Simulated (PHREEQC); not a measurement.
PHREEQC input (Pitzer model, pitzer.dat):

```
SOLUTION 1
  temp 30
  units mol/kgw
  pH 7 charge
  Cl 0.049
  Na 0.049
  B 0.1
END
USE solution 1
INCREMENTAL_REACTIONS false
REACTION 1
  H2O -1
  0 9.886 18.011 24.689 30.178 34.689 38.397 41.444
  43.949 46.007 47.699 49.089 50.232 51.172 51.944 52.578
  53.1 53.528 53.88 54.17 54.408 54.603 54.764 54.896
  55.005 55.094 55.168 55.228 moles
EQUILIBRIUM_PHASES 1
  Halite 0 0
  Borax 0 0
  Boric_acid,s 0 0
  NaBO2:4H2O 0 0
  NaB5O8:5H2O 0 0
  Teepleite 0 0
SELECTED_OUTPUT 1
  -reset false
  -pH true
  -pe true
  -ionic_strength true
  -water true
  -activities H2O
  -totals B Cl Na
  -molalities H+ Na+ Cl- B(OH)3 OH- B(OH)4- B3O3(OH)4- B4O5(OH)4-2
  -equilibrium_phases Halite Borax Boric_acid,s NaBO2:4H2O NaB5O8:5H2O Teepleite
PRINT
  -reset false
END
```

Selected output (columns that matter, 24 of 28 rows; water left (kg) added in front):

```
water left (kg)	pH	mu	B	Cl	Na	m_H+	m_Na+	m_Cl-	m_B(OH)3	m_OH-	la_H2O	Halite	Boric_acid,s
1	5.0014	0.049012	0.1	0.049	0.049	1.1678e-05	0.049	0.049	0.09998	1.8435e-09	-0.0015055	0	0
0.821894	4.9177	0.059633	0.12167	0.059618	0.059618	1.4251e-05	0.059618	0.059618	0.12164	1.5515e-09	-0.0018286	0	0
0.675514	4.8236	0.072555	0.14804	0.072537	0.072537	1.7793e-05	0.072537	0.072537	0.148	1.277e-09	-0.002221	0	0
0.456313	4.6033	0.10741	0.21915	0.10738	0.10738	2.9709e-05	0.10738	0.10738	0.21907	8.0826e-10	-0.003277	0	0
0.375043	4.4781	0.13069	0.26664	0.13065	0.13065	3.9591e-05	0.13065	0.13065	0.26653	6.2333e-10	-0.003981	0	0
0.30824	4.3441	0.15902	0.32442	0.15897	0.15897	5.3661e-05	0.15897	0.15897	0.32427	4.7229e-10	-0.0048369	0	0
0.253345	4.2022	0.19349	0.39472	0.19341	0.19341	7.376e-05	0.19341	0.19341	0.39451	3.5239e-10	-0.0058774	0	0
0.208216	4.0528	0.23544	0.48027	0.23533	0.23533	0.0001026	0.23533	0.23533	0.47997	2.5933e-10	-0.0071434	0	0
0.171139	3.8962	0.28646	0.58432	0.28632	0.28632	0.00014415	0.28632	0.28632	0.5839	1.8845e-10	-0.0086833	0	0
0.115614	3.5602	0.42412	0.86495	0.42383	0.42383	0.00029221	0.42383	0.42383	0.86408	9.5796e-11	-0.012842	0	0
0.0950214	3.4715	0.51602	0.94021	0.51567	0.51567	0.00034764	0.51567	0.51567	0.93918	8.1204e-11	-0.014755	0	0.01066
0.0780862	3.4456	0.62787	0.94152	0.62751	0.62751	0.0003598	0.62751	0.62751	0.94044	7.8646e-11	-0.016396	0	0.026481
0.0641777	3.4163	0.76388	0.94309	0.7635	0.7635	0.0003717	0.7635	0.7635	0.94199	7.5631e-11	-0.018414	0	0.039474
0.0527554	3.3831	0.9292	0.945	0.92881	0.92881	0.00038288	0.92881	0.92881	0.94386	7.213e-11	-0.020905	0	0.050146
0.043351	3.3452	1.1307	0.94732	1.1303	1.1303	0.00039279	1.1303	1.1303	0.94615	6.8098e-11	-0.023999	0	0.058933
0.0292983	3.2517	1.6729	0.95354	1.6725	1.6725	0.00040618	1.6725	1.6725	0.95233	5.8321e-11	-0.032687	0	0.072063
0.0240736	3.1926	2.0358	0.95771	2.0354	2.0354	0.00040846	2.0354	2.0354	0.95649	5.2479e-11	-0.038827	0	0.076944
0.0197857	3.1223	2.4769	0.96278	2.4765	2.4765	0.00040725	2.4765	2.4765	0.96157	4.6001e-11	-0.046672	0	0.080951
0.0162726	3.0373	3.0116	0.96896	3.0112	3.0112	0.0004027	3.0112	3.0112	0.96776	3.8958e-11	-0.056779	0	0.084233
0.0133719	2.9316	3.6648	0.97655	3.6644	3.6644	0.00039558	3.6644	3.6644	0.97537	3.1448e-11	-0.070074	0	0.086942
0.0109938	2.7988	4.4574	0.98585	4.4571	4.4571	0.00038776	4.4571	4.4571	0.9847	2.3822e-11	-0.087685	0	0.089162
0.00742658	2.4871	6.1729	1.0063	6.1725	6.1725	0.00038312	6.1725	6.1725	1.0052	1.2169e-11	-0.13172	0.0031591	0.092526
0.00609338	2.4871	6.1729	1.0063	6.1725	6.1725	0.00038312	6.1725	6.1725	1.0052	1.2169e-11	-0.13172	0.011388	0.093868
0.0050124	2.4871	6.1729	1.0063	6.1725	6.1725	0.00038312	6.1725	6.1725	1.0052	1.2169e-11	-0.13172	0.018061	0.094956
```
